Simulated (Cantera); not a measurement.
## Dilute partial oxidation

An isothermal, constant-pressure homogeneous reactor starts with C2H6 : O2 : N2 = 0.014 : 0.038 : 1 (molar parts), equivalence ratio 1.3, at 998 K and 760 Torr.

Model: GRI-Mech 3.0 (53 species, 325 reactions), integrated in Cantera. Below about 1000 K GRI-Mech 3.0 lacks low-temperature oxidation paths. The temperature is held fixed by assumption; the heat of reaction is taken as removed at once.

```tsv
t (s)	x C2H6	x O2	x CH3	x HCN	x NO	x C2H4
0.000600	0.0133	0.0361	1.08e-8	<1e-12	<1e-12	3.43e-9
0.00160	0.0133	0.0361	1.97e-8	<1e-12	<1e-12	1.97e-8
0.00424	0.0133	0.0361	2.48e-8	<1e-12	<1e-12	8.63e-8
0.0113	0.0133	0.0361	2.33e-8	<1e-12	<1e-12	2.93e-7
0.0300	0.0133	0.0361	1.96e-8	<1e-12	<1e-12	9.72e-7
0.0799	0.0133	0.0361	1.46e-8	<1e-12	<1e-12	4.53e-6
0.212	0.0133	0.0361	9.58e-9	<1e-12	<1e-12	3.64e-5
0.565	0.0128	0.0359	5.17e-9	<1e-12	<1e-12	0.000451
1.50	8.89e-6	0.00235	1.21e-6	6.20e-11	8.31e-11	6.93e-5
4.00	3.70e-7	0.000140	1.19e-7	7.26e-11	1.91e-10	2.01e-6
10.6	1.17e-7	2.93e-5	3.19e-8	7.26e-11	1.49e-10	1.82e-6
28.3	4.95e-8	7.88e-6	9.76e-9	7.25e-11	1.09e-10	1.71e-6
75.2	3.06e-8	2.40e-6	3.17e-9	7.25e-11	7.92e-11	1.68e-6
200	2.56e-8	7.84e-7	1.09e-9	7.25e-11	5.77e-11	1.68e-6
```
x: mole fraction; the columns are a selection and need not sum to one.

Equilibrium at this temperature and pressure: C2H6 <1e-12, O2 <1e-12, CH3 <1e-12, HCN 1.42e-9, NO <1e-12, C2H4 <1e-12 (gas phase only).
